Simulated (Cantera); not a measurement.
**Ignition delay**

Mixture: 3.83 % C2H4, 12.6 % O2, 83.5 % N2, equivalence ratio 0.91, at 170000 Pa, adiabatic and at constant pressure. Ignition delay is the time to a rise of 400 K.

Cantera simulation using GRI-Mech 3.0 (53 species, 325 reactions); the numbers are that mechanism's predictions, not measurements. GRI-Mech 3.0 was tuned for natural gas; its chemistry of ethylene as a main component is partial and can be far from experiment.

```json
[
 {"T0 (K)": "1125", "delay (ms)": "4.96"},
 {"T0 (K)": "1175", "delay (ms)": "1.14"},
 {"T0 (K)": "1225", "delay (ms)": "0.312"},
 {"T0 (K)": "1275", "delay (ms)": "0.138"},
 {"T0 (K)": "1325", "delay (ms)": "0.0836"},
 {"T0 (K)": "1375", "delay (ms)": "0.0579"},
 {"T0 (K)": "1425", "delay (ms)": "0.0431"},
 {"T0 (K)": "1475", "delay (ms)": "0.0336"}
]
```

```yaml
apparent activation energy between 1375 and 1475 K: 92 kJ/mol
```
